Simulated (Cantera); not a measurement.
Cantera run, input and output.

```python
import numpy as np
import cantera as ct

gas = ct.Solution("gri30.yaml")
gas.TPX = 1348, 62000, {'C2H4': 1, 'O2': 1.88, 'N2': 7.05}
reactor = ct.IdealGasConstPressureReactor(gas, energy="on", clone=False)
net = ct.ReactorNet([reactor])
net.rtol, net.atol = 1e-08, 1e-16
show = ['C2H4', 'O2', 'CH2O', 'HCO', 'H', 'C2H6']
times = np.geomspace(8e-06, 4, 15)

steps = ct.SolutionArray(gas, extra=["t"])
rows = []
print(f"{'t/s':>10s}{'T/K':>9s}{'P/Pa':>11s}" + "".join(f"{s:>11s}" for s in show))
for t in times:
    while net.time < t:
        t_next = net.step()
        steps.append(gas.state, t=t_next)
    rows.append([np.interp(t, steps.t, y) for y in (steps.T, steps.P, *steps(*show).X.T)])
    print(f"{t:10.3e}{rows[-1][0]:9.1f}{rows[-1][1]:11.4g}" + "".join(f"{x:11.3e}" for x in rows[-1][2:]))
rate = np.gradient(steps.T, steps.t)
print("integrator steps:", len(steps.t))
if steps.T.max() > steps.T[0] + 200:
    print(f"time of steepest temperature rise: {steps.t[rate.argmax()]:.4e} s")
gas.TPX = 1348, 62000, {'C2H4': 1, 'O2': 1.88, 'N2': 7.05}
gas.equilibrate("HP")
print(f"equilibrium (HP): T = {gas.T:.1f} K  " + "  ".join(f"{s} {gas[s].X[0]:.3e}" for s in show))
```

Output:

```
       t/s      T/K       P/Pa       C2H4         O2       CH2O        HCO          H       C2H6
 8.000e-06   1348.0    6.2e+04  1.007e-01  1.893e-01  4.231e-10  2.573e-11  3.641e-10  1.579e-17
 2.042e-05   1348.0    6.2e+04  1.007e-01  1.893e-01  6.908e-09  2.646e-10  3.774e-09  5.602e-15
 5.215e-05   1348.0    6.2e+04  1.007e-01  1.893e-01  1.728e-06  5.993e-08  8.526e-07  3.709e-10
 1.331e-04   2682.5    6.2e+04  2.620e-18  2.555e-03  1.577e-09  2.057e-07  2.762e-02  1.036e-24
 3.399e-04   2711.3    6.2e+04  3.401e-21  2.180e-03  1.731e-09  1.984e-07  2.530e-02  4.047e-27
 8.678e-04   2742.1    6.2e+04  6.517e-21  1.799e-03  1.957e-09  1.916e-07  2.252e-02  8.859e-27
 2.216e-03   2750.9    6.2e+04  8.777e-21  1.605e-03  2.073e-09  1.891e-07  2.134e-02  1.286e-26
 5.657e-03   2748.5    6.2e+04  9.122e-21  1.547e-03  2.089e-09  1.886e-07  2.118e-02  1.355e-26
 1.444e-02   2748.2    6.2e+04  9.152e-21  1.541e-03  2.090e-09  1.885e-07  2.117e-02  1.361e-26
 3.687e-02   2748.2    6.2e+04  9.153e-21  1.541e-03  2.090e-09  1.885e-07  2.117e-02  1.361e-26
 9.414e-02   2748.2    6.2e+04  9.153e-21  1.541e-03  2.090e-09  1.885e-07  2.117e-02  1.361e-26
 2.404e-01   2748.2    6.2e+04  9.153e-21  1.541e-03  2.090e-09  1.885e-07  2.117e-02  1.361e-26
 6.137e-01   2748.2    6.2e+04  9.153e-21  1.541e-03  2.090e-09  1.885e-07  2.117e-02  1.361e-26
 1.567e+00   2748.2    6.2e+04  9.153e-21  1.541e-03  2.090e-09  1.885e-07  2.117e-02  1.361e-26
 4.000e+00   2748.2    6.2e+04  9.153e-21  1.541e-03  2.090e-09  1.885e-07  2.117e-02  1.361e-26
integrator steps: 1593
time of steepest temperature rise: 1.0628e-04 s
equilibrium (HP): T = 2748.2 K  C2H4 9.713e-21  O2 1.541e-03  CH2O 2.090e-09  HCO 1.885e-07  H 2.117e-02  C2H6 1.872e-26
```

Model: GRI-Mech 3.0 (53 species, 325 reactions), integrated in Cantera. GRI-Mech 3.0 was tuned for natural gas; its chemistry of ethylene as a main component is partial and can be far from experiment.
